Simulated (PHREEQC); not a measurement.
Consider water at 20 °C with 0.0012 mol/kgw NaBr, 0.00036 mol/kgw CuSO4 and 0.027 mol/kgw SrBr2. It is in equilibrium with CO2 at log p = -2 (atm). Otherwise closed; pH follows from the charge balance.

Computed with PHREEQC (ion-association model, wateq4f.dat).

```json
[
 {"quantity": "pH", "before": "4.84", "after": "4.89"},
 {"quantity": "ionic strength (mol/kgw)", "before": "0.0830", "after": "0.0829"},
 {"quantity": "CO2 (mol/kgw)", "before": "0.000384", "after": "0.000210"},
 {"quantity": "HCO3- (mol/kgw)", "before": "1.41e-5", "after": "1.08e-5"},
 {"quantity": "NaHCO3 (mol/kgw)", "before": "5.93e-9", "after": "4.47e-9"},
 {"quantity": "SI of Nahcolite (NaHCO3)", "before": "-7.37", "after": "-7.71"},
 {"quantity": "SI of Natron (Na2CO3:10H2O)", "before": "-15.02", "after": "-15.84"}
]
```

Problem. Name the change that produced these shifts.
A. CuSO4 left out
B. NaBr from 0.0012 to 0.0024 mol/kgw
C. CuSO4 replaced by Fe2(SO4)3 at the same molality
D. temperature from 20 to 90 °C
E. temperature from 20 to 45 °C

Solution. E, temperature from 20 to 45 °C

Precipitation was switched off in this run. Some of these states are supersaturated (in Celestite, for instance). Away from 25 °C the constants follow the database's enthalpies or fits; those with neither stay at their 25 °C values.
